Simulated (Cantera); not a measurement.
An adiabatic, constant-pressure homogeneous reactor starts with CO : H2 : CH4 : O2 : N2 = 1 : 0.053 : 0.2 : 2.11 : 8.63 (molar parts), at 1400 K and 3.85 atm.

Cantera simulation using GRI-Mech 3.0 (53 species, 325 reactions); the numbers are that mechanism's predictions, not measurements.

One state of this run: T (K) = 2351; x CO = 0.00263; x H2 = 0.000169; x CH4 = <1e-12; x C2H4 = <1e-12; x CH2O = <1e-12; x H2O2 = 1.16e-7; x NO = 0.0115. x: mole fraction; the columns are a selection and need not sum to one.

Q: Which value of t (s) does it belong to?
A) 3.15e-6
B) 3.00
C) 9.84e-5
D) 9.92e-6

A: B, 3.00
